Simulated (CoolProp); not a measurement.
The fluid at 292.76 K and 1.42 MPa (liquid) is heated at constant pressure to 329.9 K. The same conditions are run with several fluids, on thermodynamics alone (safety and materials aside).

Model: reference Helmholtz-energy equation of state of each fluid (benzene: Thol 2012; isohexane: Lemmon 2006; CF3OCH3 (HFE-143m): Akasaka 2012; octamethyltrisiloxane (MDM): Thol 2017; R236EA: Rui 2013), in CoolProp.

| fluid | heat (kJ/kg) | final density (kg/m³) |
|---|---|---|
| benzene | [?] | [?] |
| isohexane | 85.3 | 621 |
| CF3OCH3 (HFE-143m) | [?] | 973 |
| octamethyltrisiloxane (MDM) | [?] | [?] |
| R236EA | 47.5 | [?] |

Problem. What belongs in the gaps?

Solution. 
- benzene, heat (kJ/kg): 65.8
- benzene, final density (kg/m³): 841
- CF3OCH3 (HFE-143m), heat (kJ/kg): 56.8
- octamethyltrisiloxane (MDM), heat (kJ/kg): 67.3
- octamethyltrisiloxane (MDM), final density (kg/m³): 785
- R236EA, final density (kg/m³): 1320
